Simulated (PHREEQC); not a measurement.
PHREEQC input (ion-association model, wateq4f.dat):

```
SOLUTION_SPECIES
  PO4-3 + 3H+ = H3PO4  # constants of phreeqc.dat
    -log_k 21.721
    -delta_h -10.1 kJ
SOLUTION 1
  temp 25
  units mol/kgw
  pH 7 charge
  F 0.011
  K 0.011
  P 0.00038
  Na 0.00076
  Ca 0.00088
END
```

Output (species under 1e-08 mol/kgw left out):

```
Initial solution 1.

-----------------------------Solution composition------------------------------

	Elements           Molality       Moles

	Ca                8.800e-04   8.800e-04
	F                 1.100e-02   1.100e-02
	K                 1.100e-02   1.100e-02
	Na                7.600e-04   7.600e-04
	P                 3.800e-04   3.800e-04

----------------------------Description of solution----------------------------

                                       pH  =  11.089      Charge balance
                                       pe  =   4.000
                        Activity of water  =   1.000
                 Ionic strength (mol/kgw)  =   1.323e-02
                       Mass of water (kg)  =   1.000e+00
                 Total alkalinity (eq/kg)  =   2.140e-03
                       Temperature (°C)  =  25.00
                  Electrical balance (eq)  =  -4.994e-18
 Percent error, 100*(Cat-|An|)/(Cat+|An|)  =  -0.00
                               Iterations  =  11
                                  Total H  = 1.110138e+02
                                  Total O  = 5.550913e+01

----------------------------Distribution of species----------------------------

                                               Log       Log       Log    mole V
   Species          Molality    Activity  Molality  Activity     Gamma  cm³/mol

   OH-             1.385e-03   1.229e-03    -2.859    -2.910    -0.052     (0)
   H2O             5.551e+01   9.996e-01     1.744    -0.000     0.000     18.07
Ca            8.800e-04
   Ca+2            4.762e-04   3.038e-04    -3.322    -3.517    -0.195     (0)
   CaPO4-          3.670e-04   3.280e-04    -3.435    -3.484    -0.049     (0)
   CaF+            2.880e-05   2.575e-05    -4.541    -4.589    -0.049     (0)
   CaOH+           6.911e-06   6.190e-06    -5.160    -5.208    -0.048     (0)
   CaHPO4          1.125e-06   1.129e-06    -5.949    -5.947     0.001     (0)
F             1.100e-02
   F-              1.097e-02   9.734e-03    -1.960    -2.012    -0.052     (0)
   CaF+            2.880e-05   2.575e-05    -4.541    -4.589    -0.049     (0)
   NaF             3.764e-06   3.775e-06    -5.424    -5.423     0.001     (0)
K             1.100e-02
   K+              1.100e-02   9.767e-03    -1.959    -2.010    -0.052     (0)
   KHPO4-          1.444e-07   1.291e-07    -6.840    -6.889    -0.049     (0)
Na            7.600e-04
   Na+             7.562e-04   6.740e-04    -3.121    -3.171    -0.050     (0)
   NaF             3.764e-06   3.775e-06    -5.424    -5.423     0.001     (0)
P             3.800e-04
   CaPO4-          3.670e-04   3.280e-04    -3.435    -3.484    -0.049     (0)
   HPO4-2          1.068e-05   6.777e-06    -4.972    -5.169    -0.197     (0)
   CaHPO4          1.125e-06   1.129e-06    -5.949    -5.947     0.001     (0)
   PO4-3           1.044e-06   3.753e-07    -5.981    -6.426    -0.444     (0)
   KHPO4-          1.444e-07   1.291e-07    -6.840    -6.889    -0.049     (0)

------------------------------Saturation indices-------------------------------

  Phase               SI** log IAP   log K(298 K,   1 atm)

  Fluorapatite     15.76     -1.84  -17.60  Ca5(PO4)3F
  Fluorite          3.06     -7.54  -10.60  CaF2
  H2(g)           -30.18    -33.33   -3.15  H2
  H2O(g)           -1.51     -0.00    1.51  H2O
  Hydroxyapatite   14.68     11.26   -3.42  Ca5(PO4)3OH
  O2(g)           -22.83    -25.72   -2.89  O2
  Portlandite      -4.14     18.66   22.80  Ca(OH)2

**For a gas, SI = log10(fugacity). Fugacity = pressure * phi / 1 atm.
  For ideal gases, phi = 1.
```

No solid was allowed to form. The solution is supersaturated, for example in Fluorite, Fluorapatite, so a real one may precipitate; this is no full list. Complexes and solids missing from the database can't appear. H3PO4, which wateq4f.dat lacks, is added to it with the constant of phreeqc.dat. Rows of some solids may be left out of the saturation table. The pe isn't typed and stays at its default of 4, so the indices of metals, sulfur and redox gases mean little.
